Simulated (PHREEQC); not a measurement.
PHREEQC input (ion-association model, phreeqc.dat):

```
SOLUTION 1
  temp 75
  units mol/kgw
  pH 7 charge
  S(6) 0.0018
  Na 0.002864
  P 9.7e-05
  Cl 0.00087
END
```

Output:

```
Initial solution 1.

-----------------------------Solution composition------------------------------

	Elements           Molality       Moles

	Cl                8.700e-04   8.700e-04
	Na                2.864e-03   2.864e-03
	P                 9.700e-05   9.700e-05
	S(6)              1.800e-03   1.800e-03

----------------------------Description of solution----------------------------

                                       pH  =   2.934      Charge balance
                                       pe  =   4.000
    Specific Conductance (µS/cm,  75°C)  = 1951
                        Density (g/cm³)  =   0.97506
                               Volume (L)  =   1.02587
                        Activity of water  =   1.000
                 Ionic strength (mol/kgw)  =   5.464e-03
                       Mass of water (kg)  =   1.000e+00
                 Total alkalinity (eq/kg)  =  -1.703e-03
                       Temperature (°C)  =  75.00
                  Electrical balance (eq)  =  -2.558e-13
 Percent error, 100*(Cat-|An|)/(Cat+|An|)  =  -0.00
                               Iterations  =   8
                                  Total H  = 1.110143e+02
                                  Total O  = 5.551380e+01

----------------------------Distribution of species----------------------------

                                               Log       Log       Log    mole V
   Species          Molality    Activity  Molality  Activity     Gamma  cm³/mol

   H+              1.259e-03   1.164e-03    -2.900    -2.934    -0.034      0.00
   OH-             1.926e-10   1.763e-10    -9.715    -9.754    -0.038     -4.37
   H2O             5.551e+01   9.999e-01     1.744    -0.000     0.000     18.48
Cl            8.700e-04
   Cl-             8.700e-04   7.968e-04    -3.060    -3.099    -0.038     17.63
H(0)          1.251e-17
   H2              6.256e-18   6.264e-18   -17.204   -17.203     0.001     28.58
Na            2.864e-03
   Na+             2.846e-03   2.611e-03    -2.546    -2.583    -0.037      0.06
   NaSO4-          1.802e-05   1.656e-05    -4.744    -4.781    -0.037     10.10
   NaHPO4-         2.653e-11   2.437e-11   -10.576   -10.613    -0.037     32.68
   NaOH            4.597e-23   4.603e-23   -22.338   -22.337     0.001     (0)
O(0)          0.000e+00
   O2              0.000e+00   0.000e+00   -44.156   -44.155     0.001     32.99
P             9.700e-05
   H2PO4-          7.685e-05   7.061e-05    -4.114    -4.151    -0.037     31.63
   H3PO4           2.014e-05   2.017e-05    -4.696    -4.695     0.001     48.99
   HPO4-2          6.737e-09   4.787e-09    -8.172    -8.320    -0.148      3.51
   NaHPO4-         2.653e-11   2.437e-11   -10.576   -10.613    -0.037     32.68
   PO4-3           9.575e-18   4.362e-18   -17.019   -17.360    -0.341    -29.47
S(6)          1.800e-03
   SO4-2           1.358e-03   9.647e-04    -2.867    -3.016    -0.149     15.58
   HSO4-           4.236e-04   3.882e-04    -3.373    -3.411    -0.038     41.40
   NaSO4-          1.802e-05   1.656e-05    -4.744    -4.781    -0.037     10.10

------------------------------Saturation indices-------------------------------

  Phase               SI** log IAP   log K(348 K,   1 atm)

  H2(g)           -14.07    -17.20   -3.13  H2
  H2O(g)           -0.42     -0.00    0.42  H2O
  Halite           -7.29     -5.68    1.60  NaCl
  O2(g)           -41.06    -44.16   -3.10  O2

**For a gas, SI = log10(fugacity). Fugacity = pressure * phi / 1 atm.
  For ideal gases, phi = 1.
```

Precipitation was switched off in this run. Away from 25 °C the constants follow the database's enthalpies or fits; those with neither stay at their 25 °C values. Rows of some solids may be left out of the saturation table. The pe isn't typed and stays at its default of 4, so the indices of metals, sulfur and redox gases mean little. Solids whose constants lack an enthalpy keep their 25 °C log K in the table.
